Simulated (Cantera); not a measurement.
Cantera with NASA thermochemical tables; ideal gases at 1 bar, condensed phases pure. Values are per mole of reaction as written; species without (g) are pure solids or liquids, kept so even where they would boil at 1 bar. TiN, TiC: taken at fixed stoichiometry.

2 TiN + 2 C = N2(g) + 2 TiC, with ΔH° = 307.1 kJ and ΔS° = 168.1 J/K at 300 K.

**Question.** How far is the shortcut ΔG° ≈ ΔH°(300 K) − T·ΔS°(300 K) from the full temperature-dependent value at 1023, 1098, 1173, 1248, 1323 K?

**Answer.** 
```tsv
T (K)	shortcut (kJ)	full (kJ)	difference (kJ)	difference in log10 K
1023	135.1	136.3	-1.2	0.06
1098	122.5	124.2	-1.7	0.08
1173	109.9	112.1	-2.2	0.10
1248	97.3	100.1	-2.8	0.12
1323	84.7	88.1	-3.4	0.14
```
The shortcut ignores the heat-capacity change of the reaction.
